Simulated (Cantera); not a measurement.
What does this Cantera script print?

```python
import numpy as np
import cantera as ct

gas_names = """
    C CCL CCL2 CCL3 CCL4 C2 C2CL2 C2CL4 C2CL6 C3 C4 C5 CL CL2 Si SiC SiC2 SiCL SiCL2 SiCL3 SiCL4 Si2
    Si2C Si3
""".split()
cond_names = """
    C(gr) Si(cr) Si(L) SiC(b)
""".split()


# ... load() reads the species with a 1 bar reference pressure and builds the phases ...
atoms = {
    'CCl4': {'C': 1, 'CL': 4},
    'Si': {'Si': 1},
}
top_T = {'C(gr)': 4500, 'SiC(b)': 3050}  # K; cautious upper limits of use, not melting points


# ... equilibrate(T, P, feed) seeds the gas with the atoms and calls Mixture.equilibrate('TP', solver="vcs", rtol=1e-11, max_steps=5000) ...
results = []
feed = {'CCl4': 1, 'Si': 0.0087}  # mol
T = 2673  # K
P = 1.5  # Pa
mix = equilibrate(T, P, feed)
results.append((T, P, feed, dict(zip(mix.species_names, mix.species_moles))))
x = sorted(zip(gas.X, gas.species_names), reverse=True)
print(f"T = {T:g} K  P = {P:g} Pa  gas = {mix.phase_moles(0):.4g} mol")
print("   x: " + "  ".join(f"{s} {v:.3e}" for v, s in x if v > 0.0001))
print("   condensed (mol): " + ("  ".join(f"{mix.phase(i).name} {mix.phase_moles(i):.4g}"
      for i in range(1, mix.n_phases) if mix.phase_moles(i) > 1e-12) or "none"))
```

Output:

```
T = 2673 K  P = 1.5 Pa  gas = 4.509 mol
   x: CL 8.871e-01  C 5.096e-02  C3 5.024e-02  C2 9.622e-03  Si 1.749e-03  SiC2 1.782e-04
   condensed (mol): none
```

Method: chemical equilibrium by Gibbs-energy minimisation in Cantera with the NASA 1993 tables (ideal gas, pure condensed phases).
